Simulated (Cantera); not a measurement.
**Reactions in the system H-N-Ti**

Source: NASA polynomial tables (part measured, part estimated), evaluated in Cantera. Values are per mole of reaction as written; species without (g) are pure solids or liquids, kept so even where they would boil at 1 bar. TiN: taken at fixed stoichiometry.

3 H2(g) + 2 TiN ⇌ 2 NH3(g) + 2 Ti

```json
[
 {"T (K)": "1373", "ΔH° (kJ)": "561.9", "ΔS° (J/K)": "-47.7", "ΔG° (kJ)": "627.4", "log10 K": "-23.87", "condensed phases": "TiN(s), Ti(β)"},
 {"T (K)": "1473", "ΔH° (kJ)": "560.4", "ΔS° (J/K)": "-48.7", "ΔG° (kJ)": "632.2", "log10 K": "-22.42", "condensed phases": "TiN(s), Ti(β)"},
 {"T (K)": "1573", "ΔH° (kJ)": "559.3", "ΔS° (J/K)": "-49.5", "ΔG° (kJ)": "637.2", "log10 K": "-21.16", "condensed phases": "TiN(s), Ti(β)"},
 {"T (K)": "1673", "ΔH° (kJ)": "558.5", "ΔS° (J/K)": "-50.0", "ΔG° (kJ)": "642.1", "log10 K": "-20.05", "condensed phases": "TiN(s), Ti(β)"},
 {"T (K)": "1773", "ΔH° (kJ)": "558.0", "ΔS° (J/K)": "-50.3", "ΔG° (kJ)": "647.2", "log10 K": "-19.07", "condensed phases": "TiN(s), Ti(β)"},
 {"T (K)": "1873", "ΔH° (kJ)": "557.7", "ΔS° (J/K)": "-50.4", "ΔG° (kJ)": "652.2", "log10 K": "-18.19", "condensed phases": "TiN(s), Ti(β)"},
 {"T (K)": "1973", "ΔH° (kJ)": "587.4", "ΔS° (J/K)": "-35.2", "ΔG° (kJ)": "656.8", "log10 K": "-17.39", "condensed phases": "TiN(s), Ti(l)"},
 {"T (K)": "2073", "ΔH° (kJ)": "588.7", "ΔS° (J/K)": "-34.5", "ΔG° (kJ)": "660.3", "log10 K": "-16.64", "condensed phases": "TiN(s), Ti(l)"}
]
```
